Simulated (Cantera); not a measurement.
## Adiabatic ignition

An adiabatic, constant-volume homogeneous reactor starts with 3.67 % C2H4, 10.0 % O2, 86.3 % N2, equivalence ratio 1.1, at 1400 K and 240000 Pa.

Model: GRI-Mech 3.0 (53 species, 325 reactions), integrated in Cantera. GRI-Mech 3.0 was tuned for natural gas; its chemistry of ethylene as a main component is partial and can be far from experiment.

| t (s) | T (K) | P (bar) | x C2H4 | x O2 | x C2H | x OH | x CH2 | x C2H6 | x N2O |
|---|---|---|---|---|---|---|---|---|---|
| 4.00e-6 | 1400 | 2.40 | 0.0367 | 0.100 | <1e-12 | 3.68e-10 | <1e-12 | <1e-12 | <1e-12 |
| 1.55e-5 | 1400 | 2.40 | 0.0367 | 0.100 | <1e-12 | 6.33e-8 | 3.14e-12 | 2.28e-11 | 1.12e-12 |
| 5.99e-5 | 2379 | 4.23 | <1e-12 | 0.0119 | <1e-12 | 0.00862 | <1e-12 | <1e-12 | 3.66e-7 |
| 0.000232 | 2646 | 4.63 | <1e-12 | 0.00515 | <1e-12 | 0.00525 | <1e-12 | <1e-12 | 4.88e-7 |
| 0.000896 | 2659 | 4.65 | <1e-12 | 0.00416 | <1e-12 | 0.00470 | <1e-12 | <1e-12 | 4.87e-7 |
| 0.00346 | 2651 | 4.63 | <1e-12 | 0.00369 | <1e-12 | 0.00446 | <1e-12 | <1e-12 | 4.97e-7 |
| 0.0134 | 2650 | 4.63 | <1e-12 | 0.00363 | <1e-12 | 0.00443 | <1e-12 | <1e-12 | 5.00e-7 |
| 0.0518 | 2650 | 4.63 | <1e-12 | 0.00363 | <1e-12 | 0.00443 | <1e-12 | <1e-12 | 5.00e-7 |
| 0.200 | 2650 | 4.63 | <1e-12 | 0.00363 | <1e-12 | 0.00443 | <1e-12 | <1e-12 | 5.00e-7 |
| 0.776 | 2650 | 4.63 | <1e-12 | 0.00363 | <1e-12 | 0.00443 | <1e-12 | <1e-12 | 5.00e-7 |
| 3.00 | 2650 | 4.63 | <1e-12 | 0.00363 | <1e-12 | 0.00443 | <1e-12 | <1e-12 | 5.00e-7 |
x: mole fraction; the columns are a selection and need not sum to one.

```json
{
  "time_of_steepest_temperature_rise": "41.1 µs",
  "temperature at 3.00 s": "2650 K",
  "equilibrium_temperature": "2650 K",
  "x(C2H4) at 3.00 s": "<1e-12 (gas-phase equilibrium <1e-12)",
  "x(O2) at 3.00 s": "0.00363 (gas-phase equilibrium 0.00363)",
  "x(C2H) at 3.00 s": "<1e-12 (gas-phase equilibrium <1e-12)"
}
```
